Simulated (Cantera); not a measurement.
Cantera run, input and output.

```python
import numpy as np
import cantera as ct

gas = ct.Solution("gri30.yaml")
gas.TPX = 700, 13332, {'C2H4': 1, 'O2': 3.12, 'N2': 12.8}
flame = ct.FreeFlame(gas, width=0.16)
flame.set_refine_criteria(ratio=3, slope=0.08, curve=0.16)
flame.transport_model = "mixture-averaged"
flame.solve(loglevel=0, auto=True)
z, T = flame.grid, flame.T
thick = (T[-1] - T[0]) / np.gradient(T, z).max()
show = ['C2H4', 'O2', 'N2O', 'CH4', 'NO', 'HO2']
print(f"laminar burning velocity  {flame.velocity[0] * 100:.3f} cm/s")
print(f"burnt temperature         {T[-1]:.1f} K")
print(f"thermal thickness         {thick * 1e3:.4f} mm")
print(f"grid points               {len(z)}")
z0 = z[flame.heat_release_rate.argmax()]
print(f"{'z/mm':>9s}{'T/K':>9s}{'u/(m/s)':>9s}" + "".join(f"{s:>11s}" for s in show))
rows = []
for k in (-3, -2, -1.5, -1, -0.5, -0.25, 0, 0.25, 0.5, 1, 2, 4, 8):
    zz = z0 + k * thick
    rows.append([k * thick, np.interp(zz, z, T), np.interp(zz, z, flame.velocity),
                 *(np.interp(zz, z, flame.X[gas.species_index(s)]) for s in show)])
    print(f"{rows[-1][0] * 1e3:9.3f}{rows[-1][1]:9.1f}{rows[-1][2]:9.3f}" + "".join(f"{x:11.3e}" for x in rows[-1][3:]))
```

Result:

```
laminar burning velocity  369.814 cm/s
burnt temperature         2371.7 K
thermal thickness         1.7807 mm
grid points               180
     z/mm      T/K  u/(m/s)       C2H4         O2        N2O        CH4         NO        HO2
   -5.342    700.0    3.699  5.909e-02  1.844e-01  8.924e-17  6.040e-09  4.197e-13  1.009e-07
   -3.561    700.1    3.700  5.907e-02  1.843e-01  2.415e-15  1.059e-07  8.933e-12  1.897e-06
   -2.671    700.5    3.706  5.901e-02  1.841e-01  2.906e-14  8.245e-07  8.108e-11  1.398e-05
   -1.781    707.3    3.751  5.866e-02  1.830e-01  8.509e-13  1.137e-05  1.518e-09  1.170e-04
   -0.890    895.3    4.816  5.068e-02  1.663e-01  1.310e-10  2.929e-04  1.082e-07  5.355e-04
   -0.445   1252.2    6.865  3.165e-02  1.322e-01  1.112e-09  5.586e-04  6.564e-07  6.344e-04
    0.000   1637.8    9.153  9.090e-03  9.041e-02  4.839e-09  3.895e-04  2.639e-06  2.658e-04
    0.445   1846.9   10.415  8.690e-04  6.170e-02  1.033e-08  9.600e-05  6.380e-06  4.181e-05
    0.890   1898.3   10.717  3.183e-05  4.827e-02  1.511e-08  1.057e-05  9.581e-06  4.129e-06
    1.781   1919.7   10.805  2.012e-08  3.932e-02  1.834e-08  5.649e-08  1.238e-05  1.266e-06
    3.561   1940.6   10.879  6.020e-13  3.480e-02  1.743e-08  1.391e-11  1.466e-05  1.114e-06
    7.123   1962.8   10.975  9.900e-19  3.298e-02  1.705e-08  1.615e-16  1.885e-05  1.035e-06
   14.245   1994.5   11.125  4.821e-24  3.221e-02  1.775e-08  6.056e-18  2.767e-05  9.739e-07
```

Model: GRI-Mech 3.0 (53 species, 325 reactions), integrated in Cantera. GRI-Mech 3.0 was tuned for natural gas; its chemistry of ethylene as a main component is partial and can be far from experiment. Burning velocities carry a grid error of a few per cent, more on coarse grids.
